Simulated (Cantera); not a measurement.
Cantera run:

```python
import numpy as np
import cantera as ct

gas_names = """
    F FO FO2 F2 F2O FS2F,fluorodisu H HF HOF HO2 HSO3F H2 H2F2 H2O H2O2 H2S H2SO4 H3F3 H4F4 H5F5 H6F6
    H7F7 O OH O2 O3 S SF SF2 SF3 SF4 SF5 SF6 SH SO SOF2 SO2 SO2F2 SO3 S2 S2F2,thiothiony S2O S8
""".split()
cond_names = """
    H2O(s) H2O(L) H2SO4(L) S(cr1) S(cr2) S(L)
""".split()


# ... load() reads the species with a 1 bar reference pressure and builds the phases ...
atoms = {
    'SF6': {'S': 1, 'F': 6},
    'O2': {'O': 2},
    'H2': {'H': 2},
}
top_T = {}  # K; cautious upper limits of use, not melting points


# ... equilibrate(T, P, feed) seeds the gas with the atoms and calls Mixture.equilibrate('TP', solver="vcs", rtol=1e-11, max_steps=5000) ...
results = []
feed = {'SF6': 1, 'O2': 3.1, 'H2': 7.1}  # mol
P = 101325  # Pa
for T in [648, 748, 848, 948, 1048, 1148, 1248, 1348]:
    mix = equilibrate(T, P, feed)
    results.append((T, P, feed, dict(zip(mix.species_names, mix.species_moles))))

top = {s: max(r[3][s] / sum(r[3][g] for g in gas_names) for r in results) for s in gas_names}
cols = sorted((s for s in top if top[s] > 1e-05), key=lambda s: -top[s])[:5]
seen = [c for c in cond_names if any(r[3].get(c, 0) > 1e-12 for r in results)]
print("log10 of partial pressures in bar; condensed amounts in mol")
print(f"{'T/K':>10s}" + "".join(f"{s[:9]:>10s}" for s in cols + seen))
for T, P, feed, n in results:
    ng = sum(n[g] for g in gas_names)
    print(f"{T:10.4g}" + "".join(f"{np.log10(max(n[s] / ng * P / 1e5, 1e-99)):10.3f}" for s in cols)
          + "".join(f"{n.get(c, 0):10.4g}" for c in seen))
```

Output:

```
log10 of partial pressures in bar; condensed amounts in mol
       T/K        HF       H2O       SO2       SO3        O2
       648    -0.261    -0.428    -1.083    -2.360    -8.649
       748    -0.261    -0.427    -1.085    -2.088    -5.975
       848    -0.261    -0.427    -1.085    -2.054    -4.287
       948    -0.262    -0.427    -1.078    -2.116    -3.149
      1048    -0.262    -0.428    -1.062    -2.354    -2.631
      1148    -0.263    -0.428    -1.051    -2.678    -2.456
      1248    -0.263    -0.429    -1.046    -2.995    -2.394
      1348    -0.263    -0.429    -1.044    -3.279    -2.369
```

These are equilibrium values from Cantera (NASA tables, ideal gas, pure condensed phases), not measurements of a reactor.
